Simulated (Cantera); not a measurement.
Input (Python, Cantera) and output of one run.

```python
import numpy as np
import cantera as ct

gas_names = """
    C CCL CCL2 CCL3 CCL4 CH CHCL CHCL3 CH2 CH2CL2 CH3 CH3CL CH4 C2 C2CL2 C2CL4 C2CL6 C2H C2HCL
    C2H2,acetylene C2H2,vinylidene C2H3,vinyl C2H4 C2H5 C2H6 C3 C3H3,propargyl C3H4,allene C3H4,propyne
    C3H4,cyclo- C3H5,allyl C3H6,propylene C3H6,cyclo- C3H7,n-propyl C3H7,i-propyl C3H8 C4 C4H2
    C4H4,1,3-cyclo- C4H6,butadiene C4H6,2-butyne C4H6,cyclo- C4H8,1-butene C4H8,cis2-buten
    C4H8,tr2-butene C4H8,isobutene C4H8,cyclo- C4H9,n-butyl C4H9,i-butyl C4H9,s-butyl C4H9,t-butyl
    C4H10,isobutane C4H10,n-butane C5 C5H6,1,3cyclo- C5H8,cyclo- C5H10,1-pentene C5H10,cyclo-
    C5H11,pentyl C5H11,t-pentyl C5H12,n-pentane C5H12,i-pentane CH3C(CH3)2CH3 C6H2 C6H5,phenyl C6H6
    C6H10,cyclo- C6H12,1-hexene C6H12,cyclo- C6H13,n-hexyl C7H7,benzyl C7H8 C7H14,1-heptene
    C7H15,n-heptyl C7H16,n-heptane C8H8,styrene C8H10,ethylbenz C8H16,1-octene C8H17,n-octyl
    C8H18,isooctane C8H18,n-octane C9H19,n-nonyl C10H8,naphthale C10H21,n-decyl C12H9,o-bipheny
    C12H10,bipheny CL CL2 H HCL H2 Si SiC SiC2 SiC4H12 SiCL SiCL2 SiCL3 SiCL4 SiH SiHCL3 SiH2 SiH2CL2
    SiH3 SiH3CL SiH4 Si2 Si2C Si3
""".split()
cond_names = """
    C(gr) C6H6(L) C7H8(L) C8H18(L),n-octa Si(cr) Si(L) SiC(b)
""".split()


def load(file, names, dense=False):
    # The tables refer to 1 bar. Condensed volumes are neglected.
    table = {s.name: s for s in ct.Species.list_from_file(file)}
    out = []
    for n in names:
        d = dict(table[n].input_data)
        d["thermo"] = dict(d["thermo"], **{"reference-pressure": 1e5})
        if dense:
            d["equation-of-state"] = {"model": "constant-volume", "density": "1e6 g/cm^3"}
        out.append(ct.Species.from_dict(d))
    return out


gas = ct.Solution(thermo="ideal-gas", species=load("nasa_gas.yaml", gas_names))
cond = {s.name: ct.Solution(thermo="fixed-stoichiometry", species=[s], name=s.name)
        for s in load("nasa_condensed.yaml", cond_names, dense=True)}
atoms = {
    'CH3SiCl3': {'C': 1, 'H': 3, 'Si': 1, 'CL': 3},
    'C2H2': {'C': 2, 'H': 2},
    'H2': {'H': 2},
}
top_T = {'C(gr)': 4500, 'SiC(b)': 3050}  # K; cautious upper limits of use, not melting points


def equilibrate(T, P, feed):
    n = {}
    for name, mol in feed.items():
        for a, k in atoms[name].items():
            n[a] = n.get(a, 0.0) + k * mol
    gas.TPX = T, P, n
    mass = sum(n.values()) * gas.mean_molecular_weight
    gas.equilibrate("TP")
    valid = [c for c in cond.values() if c.min_temp <= T <= top_T.get(c.name, c.max_temp)]
    mix = ct.Mixture([(gas, mass / gas.mean_molecular_weight)] + [(c, 0.0) for c in valid])
    mix.T, mix.P = T, P
    mix.equilibrate("TP", solver="vcs", rtol=1e-11, max_steps=5000)
    return mix


results = []
feed = {'CH3SiCl3': 1, 'C2H2': 0.93, 'H2': 20}  # mol
T = 998  # K
P = 810  # Pa
mix = equilibrate(T, P, feed)
results.append((T, P, feed, dict(zip(mix.species_names, mix.species_moles))))
print(gas.report(threshold=1e-05))
for i in range(1, mix.n_phases):
    print(f"{mix.phase(i).name:16s} {mix.phase_moles(i):12.5e} mol")
```

It prints:

```
       temperature   998 K
          pressure   810 Pa
           density   0.00063079 kg/m^3
  mean mol. weight   6.462 kg/kmol
   phase of matter   gas

                          1 kg             1 kmol
                     ---------------   ---------------
          enthalpy        1.2701e+06        8.2072e+06  J
   internal energy            -14032            -90673  J
           entropy             33545        2.1677e+05  J/K
    Gibbs function       -3.2208e+07       -2.0813e+08  J
 heat capacity c_p            4736.7             30609  J/K
 heat capacity c_v            3450.1             22294  J/K

                      mass frac. Y      mole frac. X     chem. pot. / RT
                     ---------------   ---------------   ---------------
               CH4         0.0015313        0.00061681             -46.4
               HCL            0.6347            0.1125           -42.398
                H2           0.27563           0.88349            -22.44
             SiCL3        0.00072215        3.4712e-05           -105.06
             SiCL4          0.083633         0.0031812           -136.24
            SiHCL3         0.0036303         0.0001732           -116.28
     [ +103 minor]        0.00015818        1.0335e-05

C(gr)             1.92632e+00 mol
Si(cr)            0.00000e+00 mol
SiC(b)            9.18976e-01 mol
```

These are equilibrium values from Cantera (NASA tables, ideal gas, pure condensed phases), not measurements of a reactor. The feed counts by its element totals alone. The tables' values for SiCl3 are old estimates; treat these amounts as uncertain.
